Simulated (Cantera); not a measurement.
Charge: 1 mol C2F6, 0.95 mol Si, equilibrated at 2525 K and 0.230 bar.

Method: chemical equilibrium by Gibbs-energy minimisation in Cantera with the NASA 1993 tables (ideal gas, pure condensed phases). Candidate condensed phases: C, Si, SiC; 23 gas species. The feed counts by its element totals alone. The tables' values for SiF3, C2F4 are old estimates; treat these amounts as uncertain. Gases not in the tables: C2F6 and larger saturated fluorocarbons. Rates play no part.

Base state: SiF4 0.498, CF2 0.251, CF4 0.125, F 0.107, CF3 0.0145, CF 0.00376, SiF3 0.00123, C2F2 2.84e-5 (mole fractions); condensed: C(graphite).

### Question
What changes in the equilibrium state with this change: pressure from 0.230 bar to 0.840 bar?

### Answer
```
species            before    after
----------------  -------  -------
SiF4                0.498    0.553
CF4                 0.125    0.212
CF2                 0.251    0.171
F                   0.107   0.0461
CF3                0.0145   0.0155
CF                0.00376  0.00162
C2F4              2.37e-5  4.01e-5
C(graphite), mol     1.25     1.31
```

### Question
What changes in the equilibrium state with this change: Si from 0.95 to 0.018 mol?

### Answer
```
species            before    after
----------------  -------  -------
CF2                 0.251    0.436
CF4                 0.125    0.377
F                   0.107    0.141
SiF4                0.498  0.00796
CF3                0.0145   0.0331
SiF3              0.00123  1.50e-5
C2F4              2.37e-5  7.14e-5
C2F2              2.84e-5  4.93e-5
CF                0.00376  0.00496
C(graphite), mol     1.25   0.0784
```
The tables' values for C2F4, SiF3 are old estimates; treat these amounts as uncertain.
